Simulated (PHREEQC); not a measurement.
0.023 g of hydrous ferric oxide (600 m²/g; 0.2 weak and 0.005 strong sites per Fe, Dzombak-Morel constants, diffuse double layer) in 1 kg of water with 0.005 mol/kgw of an inert sodium salt and 1.3e-07 mol ZnCl2 and 1.4e-06 mol NaAsO2, at 25 °C; the pH is set by adding NaOH or the inert anion's acid. The system is closed to oxygen. CO2 from the air is kept out. Precipitation was switched off in this run.

Base run: PHREEQC, ion-association model, wateq4f.dat. Each further column changes one thing. The table gives As sorbed (%).

```tsv
pH	base	no electrostatic term (-no_edl)	background salt from 0.005 to 0.0005 mol/kgw	oxide from 0.023 to 0.11 g/kgw	4.2e-05 mol/kgw ZnSO4 added
3	69.9	0.1	81.7	91.9	5.0
4.12	86.9	0.9	89.9	97.0	36.2
4.88	89.6	4.9	90.6	97.7	68.0
6	90.7	39.1	90.8	97.9	87.5
7.12	90.8	83.8	90.8	98.0	89.0
7.88	90.4	90.1	90.4	97.9	79.8
9	84.9	77.1	85.2	96.5	46.5
```

The oxide is taken as insoluble; below pH 4 it would dissolve.
